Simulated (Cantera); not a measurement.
Cantera run, input and output.

```python
import numpy as np
import cantera as ct

gas = ct.Solution("gri30.yaml")
gas.TPX = 700, 570000, {'C2H4': 1, 'O2': 5, 'N2': 45.5}
inlet = ct.Reservoir(gas, clone=True)
gas.equilibrate("HP")  # start burning
reactor = ct.IdealGasConstPressureReactor(gas, energy="on", clone=False)
exhaust = ct.Reservoir(gas, clone=True)
tau = [0.07, 0.038, 0.021, 0.011, 0.0063, 0.0034, 0.0019, 0.001, 0.00056, 0.00031, 0.00017, 9.3e-05][0]
for a, b in ((inlet, reactor), (reactor, exhaust)):
    ct.MassFlowController(a, b, mdot=lambda t: reactor.mass / tau)
net = ct.ReactorNet([reactor])
show = ['C2H4', 'O2', 'CO', 'NO2', 'C2H2']

rows = []
print(f"{'tau/s':>10s}{'T/K':>9s}" + "".join(f"{s:>11s}" for s in show))
for tau in [0.07, 0.038, 0.021, 0.011, 0.0063, 0.0034, 0.0019, 0.001, 0.00056, 0.00031, 0.00017, 9.3e-05]:
    net.initial_time = 0.0
    net.advance(30 * tau)
    before = gas.X
    net.advance(40 * tau)
    drift = np.max(np.abs(gas.X - before) / (gas.X + 1e-9))
    rows.append([gas.T, *gas[show].X, drift])
    print(f"{tau:10.3e}{gas.T:9.1f}" + "".join(f"{x:11.3e}" for x in gas[show].X))
```

It prints:

```
     tau/s      T/K       C2H4         O2         CO        NO2       C2H2
 7.000e-02   1445.0  1.360e-05  3.904e-02  3.527e-04  9.263e-08  2.607e-06
 3.800e-02   1443.0  1.992e-05  3.916e-02  5.475e-04  8.640e-08  3.112e-06
 2.100e-02   1439.9  2.879e-05  3.933e-02  8.423e-04  7.304e-08  3.648e-06
 1.100e-02   1434.8  4.310e-05  3.964e-02  1.356e-03  5.470e-08  4.298e-06
 6.300e-03   1427.8  6.172e-05  4.006e-02  2.062e-03  3.946e-08  4.958e-06
 3.400e-03   1415.2  9.522e-05  4.083e-02  3.342e-03  2.553e-08  5.931e-06
 1.900e-03   1393.3  1.591e-04  4.222e-02  5.556e-03  1.534e-08  7.544e-06
 1.000e-03    700.0  1.942e-02  9.709e-02 -3.180e-15 -1.601e-20 -1.324e-17
 5.600e-04    700.0  1.942e-02  9.709e-02 -9.645e-17 -4.857e-22  7.346e-19
 3.100e-04    700.0  1.942e-02  9.709e-02 -1.074e-19 -5.406e-25  6.487e-19
 1.700e-04    700.0  1.942e-02  9.709e-02 -6.780e-21 -3.415e-26  3.742e-19
 9.300e-05    700.0  1.942e-02  9.709e-02 -4.279e-22 -2.157e-27  2.059e-19
```

Model: GRI-Mech 3.0 (53 species, 325 reactions), integrated in Cantera. GRI-Mech 3.0 was tuned for natural gas; its chemistry of ethylene as a main component is partial and can be far from experiment.
